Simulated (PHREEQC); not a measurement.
Part of a PHREEQC output (ion-association model, wateq4f.dat) (species under 1e-09 mol/kgw left out):

```
Initial solution 1.

-----------------------------Solution composition------------------------------

	Elements           Molality       Moles

	Cl                6.572e-02   6.572e-02
	Cu(2)             6.200e-05   6.200e-05
	Na                6.200e-02   6.200e-02

----------------------------Description of solution----------------------------

                                       pH  =   2.518      Charge balance
                                       pe  =   4.000
                        Activity of water  =   0.998
                 Ionic strength (mol/kgw)  =   6.578e-02
                       Mass of water (kg)  =   1.000e+00
                 Total alkalinity (eq/kg)  =  -3.600e-03
                       Temperature (°C)  =  25.00
                  Electrical balance (eq)  =  -1.579e-17
 Percent error, 100*(Cat-|An|)/(Cat+|An|)  =  -0.00
                               Iterations  =  10
                                  Total H  = 1.110160e+02
                                  Total O  = 5.550622e+01

----------------------------Distribution of species----------------------------

                                               Log       Log       Log    mole V
   Species          Molality    Activity  Molality  Activity     Gamma  cm³/mol

   H+              3.600e-03   3.033e-03    -2.444    -2.518    -0.074      0.00
   H2O             5.551e+01   9.978e-01     1.744    -0.001     0.000     18.07
Cl            6.572e-02
   Cl-             6.572e-02   5.220e-02    -1.182    -1.282    -0.100     (0)
   CuCl+           4.535e-06   3.620e-06    -5.343    -5.441    -0.098     (0)
   CuCl2           9.996e-08   1.015e-07    -7.000    -6.994     0.007     (0)
Cu(2)         6.200e-05
   Cu+2            5.736e-05   2.577e-05    -4.241    -4.589    -0.348     (0)
   CuCl+           4.535e-06   3.620e-06    -5.343    -5.441    -0.098     (0)
   CuCl2           9.996e-08   1.015e-07    -7.000    -6.994     0.007     (0)
Na            6.200e-02
   Na+             6.200e-02   5.006e-02    -1.208    -1.301    -0.093     (0)

------------------------------Saturation indices-------------------------------

  Phase               SI** log IAP   log K(298 K,   1 atm)

  Atacamite       -10.25     -2.91    7.34  Cu2(OH)3Cl
  Cu(OH)2          -8.19      0.45    8.64  Cu(OH)2
  H2(g)           -13.04    -16.19   -3.15  H2
  H2O(g)           -1.51     -0.00    1.51  H2O
  Halite           -4.16     -2.58    1.58  NaCl
  Melanothallite  -10.88     -7.15    3.73  CuCl2
  O2(g)           -57.12    -60.01   -2.89  O2
  Tenorite         -7.17      0.45    7.62  CuO

**For a gas, SI = log10(fugacity). Fugacity = pressure * phi / 1 atm.
  For ideal gases, phi = 1.
```

Q: What share of the Cu does its main species hold, and what mean charge does dissolved Cu carry?

A: Cu+2 holds 93 % of the Cu; over all its species the charge per Cu is 1.92.

No solid was allowed to form. Rows of some solids may be left out of the saturation table. The pe isn't typed and stays at its default of 4, so the indices of metals, sulfur and redox gases mean little.
